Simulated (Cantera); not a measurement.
What does this Cantera script print?

```python
import numpy as np
import cantera as ct

gas_names = """
    TiO
""".split()
cond_names = """
    TiCL4(L) Ti4O7(s) Ti4O7(L) TiCL2(s)
""".split()


def load(file, names, dense=False):
    # The tables refer to 1 bar. Condensed volumes are neglected.
    table = {s.name: s for s in ct.Species.list_from_file(file)}
    out = []
    for n in names:
        d = dict(table[n].input_data)
        d["thermo"] = dict(d["thermo"], **{"reference-pressure": 1e5})
        if dense:
            d["equation-of-state"] = {"model": "constant-volume", "density": "1e6 g/cm^3"}
        out.append(ct.Species.from_dict(d))
    return out


species = {s.name: s for s in load("nasa_gas.yaml", gas_names) + load("nasa_condensed.yaml", cond_names)}
# Each term lists the table entries of one substance; the one whose range holds T is used.
reactions = {
    '7 TiO(g) + 3 TiCl4 = Ti4O7 + 6 TiCl2':
        [(-7, ['TiO']), (-3, ['TiCL4(L)']), (1, ['Ti4O7(s)', 'Ti4O7(L)']), (6, ['TiCL2(s)'])],
}


def pick(names, T):
    return next(species[n] for n in names if species[n].thermo.min_temp <= T <= species[n].thermo.max_temp)


results = []
for label, terms in reactions.items():
    print(label)
    print("     T/K   dH/kJ  dS/(J/K)   dG/kJ   log10 K")
    for T in [300, 350, 375, 400, 425, 450, 475, 500]:
        used = [(nu, pick(names, T)) for nu, names in terms]
        dH = sum(nu * s.thermo.h(T) for nu, s in used) / 1e6
        dS = sum(nu * s.thermo.s(T) for nu, s in used) / 1e3
        dG = dH - T * dS / 1e3
        logK = -dG * 1e6 / (ct.gas_constant * T * np.log(10))
        results.append((label, T, dH, dS, dG, logK, [s.name for _, s in used]))
        print(f"{T:8g} {dH:8.1f} {dS:8.1f} {dG:8.1f} {logK:8.2f}")
```

Result:

```
7 TiO(g) + 3 TiCl4 = Ti4O7 + 6 TiCl2
     T/K   dH/kJ  dS/(J/K)   dG/kJ   log10 K
     300  -4465.8  -1669.0  -3965.1   690.37
     350  -4466.9  -1672.7  -3881.5   579.27
     375  -4467.2  -1673.3  -3839.7   534.83
     400  -4467.2  -1673.3  -3797.8   495.94
     425  -4467.0  -1672.8  -3756.0   461.62
     450  -4466.6  -1672.0  -3714.2   431.13
     475  -4466.1  -1670.9  -3672.4   403.84
     500  -4465.4  -1669.5  -3630.7   379.29
```

Cantera with NASA thermochemical tables; ideal gases at 1 bar, condensed phases pure. Condensed species are held in their standard states even where they would react or evaporate.
